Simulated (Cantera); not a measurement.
Source: NASA polynomial tables (part measured, part estimated), evaluated in Cantera. Values are per mole of reaction as written; species without (g) are pure solids or liquids, kept so even where they would boil at 1 bar.

B2O2(g) + BN ⇌ 3 B + NO2(g)

```
T (K)  ΔH° (kJ)  ΔS° (J/K)  ΔG° (kJ)  log10 K
-----  --------  ---------  --------  -------
300       741.1        0.2     741.1  -129.03
950       742.8        1.9     741.0   -40.74
1050      743.4        2.5     740.8   -36.85
1150      744.0        3.1     740.5   -33.63
1250      744.7        3.6     740.2   -30.93
1350      745.4        4.2     739.8   -28.62
1450      746.2        4.7     739.3   -26.63
1550          …          …         …        …
1650          …          …         …        …
1750      748.9        6.4     737.6   -22.02
1850          …          …         …        …
1950      751.1        7.6     736.2   -19.72
```

Q: Fill in the missing entries.

A: 
- 1550, ΔH° (kJ): 747.0
- 1550, ΔS° (J/K): 5.3
- 1550, ΔG° (kJ): 738.8
- 1550, log10 K: -24.90
- 1650, ΔH° (kJ): 747.9
- 1650, ΔS° (J/K): 5.9
- 1650, ΔG° (kJ): 738.3
- 1650, log10 K: -23.37
- 1850, ΔH° (kJ): 750.0
- 1850, ΔS° (J/K): 7.0
- 1850, ΔG° (kJ): 737.0
- 1850, log10 K: -20.81
